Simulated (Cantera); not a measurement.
**Counterflow diffusion flame**

A counterflow diffusion flame at 1.00 bar, nozzles 20 mm apart: fuel side 70.4 % C2H4, 29.6 % N2 at 550 K, oxidiser side 23.0 % O2, 77.0 % N2 at 625 K, fuel mass flux 1.1 times the oxidiser's; mixture-averaged transport, no radiation.

Cantera simulation using GRI-Mech 3.0 (53 species, 325 reactions); the numbers are that mechanism's predictions, not measurements. GRI-Mech 3.0 was tuned for natural gas; its chemistry of ethylene as a main component is partial and can be far from experiment. GRI-Mech 3.0 has no aromatics or soot, which form on the fuel side of real flames. The maximum strain rate includes the flame's own expansion and is several times the mean.

```tsv
oxidiser flux (kg/m²/s)	max strain (1/s)	mean strain (1/s)	T max (K)	peak x OH	peak x H	peak x NO	peak x CO	peak x C2H2
0.25	237	44.9	2335	0.0114	0.00620	0.000633	0.117	0.0894
0.33	306	59.2	2322	0.0114	0.00650	0.000599	0.115	0.0890
0.44	400	79.0	2307	0.0114	0.00679	0.000567	0.113	0.0884
0.57	509	102	2294	0.0113	0.00707	0.000539	0.112	0.0879
0.76	666	136	2279	0.0112	0.00738	0.000509	0.110	0.0873
1	861	180	2266	0.0111	0.00769	0.000480	0.108	0.0867
1.3	1100	233	2253	0.0110	0.00798	0.000450	0.107	0.0860
1.7	1420	305	2237	0.0109	0.00824	0.000414	0.106	0.0850
```
x: mole fraction; the columns are a selection and need not sum to one.
